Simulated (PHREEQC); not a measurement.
Model water analysis in mg/kgw, 54 °C, pH 6.66: Na 2510; K 4.23; Ca 49.7; Mg 87; Cl 7690; S(6) as SO4 618; Alkalinity as HCO3 0.0323; Br 4.96.

Cl is adjusted to close the charge balance.
Valence states are taken as typed.

Computed with PHREEQC (Pitzer model, pitzer.dat).

Q: Give the saturation index SI = log(IAP/K) of Magnesite (MgCO3), Epsomite (MgSO4:7H2O), Halite (NaCl), Mirabilite (Na2SO4:10H2O), before anything precipitates. Which could form?

A: Magnesite -5.04; Epsomite -4.08; Halite -3.80; Mirabilite -4.71. All of them are undersaturated.

Constants without temperature data keep their 25 °C values here.
